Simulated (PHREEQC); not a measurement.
Brackish or sea water (model solution)

Model water analysis in mg/kgw, 20 °C, pH 7.01:

```tsv
constituent	mg/kgw
Na	13200
K	53
Ca	374
Mg	1100
Cl	17400
S(6) as SO4	8580
Alkalinity as HCO3	0.058
Li	5.16
Ba	2.75
```

Valence states are taken as typed.

Computed with PHREEQC (Pitzer model, pitzer.dat).

Each row changes one thing in this solution. Precipitation was switched off in this run.

| case | HCO3- (mol/kgw) | MgOH+ (mol/kgw) | CO2 (mol/kgw) | HSO4- (mol/kgw) | CO3-2 (mol/kgw) | MgCO3 (mol/kgw) | SI of Gypsum (CaSO4:2H2O) | SI of Mirabilite (Na2SO4:10H2O) |
|---|---|---|---|---|---|---|---|---|
| as made | 9.25e-7 | 1.14e-7 | 1.13e-7 | 9.75e-8 | 2.64e-9 | 1.73e-9 | -0.31 | -1.56 |
| Li from 5.16 to 10.3 mg/kgw | 9.25e-7 | 1.14e-7 | 1.13e-7 | 9.75e-8 | 2.64e-9 | 1.73e-9 | -0.31 | -1.56 |
| pH from 7.01 to 6.01 at the same alkalinity | 3.20e-6 | 1.14e-8 | 3.90e-6 | ___ | 9.13e-10 | 5.99e-10 | -0.31 | -1.56 |
| Mg from 1100 to 550 mg/kgw | 9.97e-7 | 5.68e-8 | ___ | ___ | 2.59e-9 | ___ | -0.28 | -1.54 |

**Question.** What belongs in the gaps?

**Answer.** 
- pH from 7.01 to 6.01 at the same alkalinity, HSO4- (mol/kgw): 9.75e-7
- Mg from 1100 to 550 mg/kgw, CO2 (mol/kgw): 1.26e-7
- Mg from 1100 to 550 mg/kgw, HSO4- (mol/kgw): 1.04e-7
- Mg from 1100 to 550 mg/kgw, MgCO3 (mol/kgw): 9.64e-10

Species that the database lacks are ignored. Some of these states are supersaturated (in Barite, for instance).
